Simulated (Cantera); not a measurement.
Cantera run:

```python
import numpy as np
import cantera as ct

gas_names = [...]  # 136 gases of nasa_gas.yaml made of C, H, N, O
cond_names = """
    C(gr) C6H6(L) C7H8(L) C8H18(L),n-octa H2O(s) H2O(L)
""".split()


# ... load() reads the species with a 1 bar reference pressure and builds the phases ...
atoms = {
    'C2H2': {'C': 2, 'H': 2},
    'O2': {'O': 2},
    'N2': {'N': 2},
}
top_T = {'C(gr)': 4500}  # K; cautious upper limits of use, not melting points


# ... equilibrate(T, P, feed) seeds the gas with the atoms and calls Mixture.equilibrate('TP', solver="vcs", rtol=1e-11, max_steps=5000) ...
results = []
feed = {'C2H2': 1, 'O2': 0.098, 'N2': 0.27}  # mol
P = 100000  # Pa
for T in [798, 848, 898, 948, 998, 1048, 1098]:
    mix = equilibrate(T, P, feed)
    results.append((T, P, feed, dict(zip(mix.species_names, mix.species_moles))))

top = {s: max(r[3][s] / sum(r[3][g] for g in gas_names) for r in results) for s in gas_names}
cols = sorted((s for s in top if top[s] > 1e-05), key=lambda s: -top[s])[:5]
seen = [c for c in cond_names if any(r[3].get(c, 0) > 1e-12 for r in results)]
print("log10 of partial pressures in bar; condensed amounts in mol")
print(f"{'T/K':>10s}" + "".join(f"{s[:9]:>10s}" for s in cols + seen))
for T, P, feed, n in results:
    ng = sum(n[g] for g in gas_names)
    print(f"{T:10.4g}" + "".join(f"{np.log10(max(n[s] / ng * P / 1e5, 1e-99)):10.3f}" for s in cols)
          + "".join(f"{n.get(c, 0):10.4g}" for c in seen))
```

Result:

```
log10 of partial pressures in bar; condensed amounts in mol
       T/K        H2        N2       CH4       H2O        CO     C(gr)
       798    -0.416    -0.604    -0.688    -0.891    -1.867     1.742
       848    -0.325    -0.633    -0.843    -0.993    -1.537     1.778
       898    -0.264    -0.661    -1.022    -1.138    -1.277     1.797
       948    -0.226    -0.686    -1.216    -1.334    -1.094       1.8
       998    -0.203    -0.705    -1.416    -1.575    -0.983     1.797
      1048    -0.189    -0.717    -1.611    -1.843    -0.926     1.794
      1098    -0.181    -0.724    -1.799    -2.115    -0.898     1.794
```

Equilibrium computed with Cantera from the NASA thermochemical tables; the gas is ideal and each condensed phase is pure.
